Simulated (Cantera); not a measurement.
## Thermodynamics of titanium nitride, carbide and oxide coatings, feed Ti(OiPr)4 + N2 + H2

Charge: 1 mol Ti(OiPr)4, 50 mol N2, 23 mol H2, held at 2.25 Torr.

Cantera equilibrium calculation (NASA polynomials, part measured and part estimated; ideal gas, pure solids and liquids). Candidate condensed phases: C, C6H6, C7H8, C8H18, H2O, Ti, TiC, TiN, TiO, TiO2, Ti2O3, Ti3O5, Ti4O7; 139 gas species. The feed counts by its element totals alone. TiN, TiC: taken at fixed stoichiometry. Condensed phases not in the tables: solid solutions among these carbides, nitrides and lower oxides. The numbers say what is thermodynamically allowed, not how fast it happens.

```json
[
 {"T (°C)": "827", "log p N2": "-2.78", "log p H2": "-2.91", "log p CO": "-3.88", "log p HCN": "-7.50", "log p H": "-9.04", "log p HNC": "-10.04", "n C(graphite)": "8.00", "n TiN(s)": "1.00", "n TiC(s)": "0"},
 {"T (°C)": "877", "log p N2": "-2.78", "log p H2": "-2.91", "log p CO": "-3.88", "log p HCN": "-7.23", "log p H": "-8.58", "log p HNC": "-9.64", "n C(graphite)": "8.00", "n TiN(s)": "1.00", "n TiC(s)": "0"},
 {"T (°C)": "927", "log p N2": "-2.78", "log p H2": "-2.91", "log p CO": "-3.88", "log p HCN": "-6.98", "log p H": "-8.16", "log p HNC": "-9.28", "n C(graphite)": "8.00", "n TiN(s)": "1.00", "n TiC(s)": "0"},
 {"T (°C)": "977", "log p N2": "-2.78", "log p H2": "-2.91", "log p CO": "-3.88", "log p HCN": "-6.75", "log p H": "-7.77", "log p HNC": "-8.94", "n C(graphite)": "7.99", "n TiN(s)": "1.00", "n TiC(s)": "0"},
 {"T (°C)": "1027", "log p N2": "-2.78", "log p H2": "-2.91", "log p CO": "-3.88", "log p HCN": "-6.53", "log p H": "-7.41", "log p HNC": "-8.63", "n C(graphite)": "7.99", "n TiN(s)": "1.00", "n TiC(s)": "0"},
 {"T (°C)": "1077", "log p N2": "-2.78", "log p H2": "-2.91", "log p CO": "-3.88", "log p HCN": "-6.34", "log p H": "-7.08", "log p HNC": "-8.34", "n C(graphite)": "7.99", "n TiN(s)": "1.00", "n TiC(s)": "0"},
 {"T (°C)": "1127", "log p N2": "-2.79", "log p H2": "-2.91", "log p CO": "-3.88", "log p HCN": "-6.15", "log p H": "-6.77", "log p HNC": "-8.08", "n C(graphite)": "7.98", "n TiN(s)": "1.00", "n TiC(s)": "0"},
 {"T (°C)": "1177", "log p N2": "-2.78", "log p H2": "-2.91", "log p CO": "-3.88", "log p HCN": "-5.98", "log p H": "-6.48", "log p HNC": "-7.83", "n C(graphite)": "6.97", "n TiN(s)": "0", "n TiC(s)": "1.00"},
 {"T (°C)": "1227", "log p N2": "-2.78", "log p H2": "-2.91", "log p CO": "-3.88", "log p HCN": "-5.82", "log p H": "-6.21", "log p HNC": "-7.60", "n C(graphite)": "6.95", "n TiN(s)": "0", "n TiC(s)": "1.00"},
 {"T (°C)": "1277", "log p N2": "-2.78", "log p H2": "-2.91", "log p CO": "-3.88", "log p HCN": "-5.68", "log p H": "-5.96", "log p HNC": "-7.38", "n C(graphite)": "6.93", "n TiN(s)": "0", "n TiC(s)": "1.00"},
 {"T (°C)": "1327", "log p N2": "-2.78", "log p H2": "-2.91", "log p CO": "-3.88", "log p HCN": "-5.54", "log p H": "-5.72", "log p HNC": "-7.18", "n C(graphite)": "6.91", "n TiN(s)": "0", "n TiC(s)": "1.00"}
]
```
log p: log10 of the partial pressure in bar; n: condensed amount in mol.

From 827 °C to 1127 °C the condensed part is C(graphite) + TiN(s). From 1177 °C to 1327 °C the condensed part is C(graphite) + TiC(s).
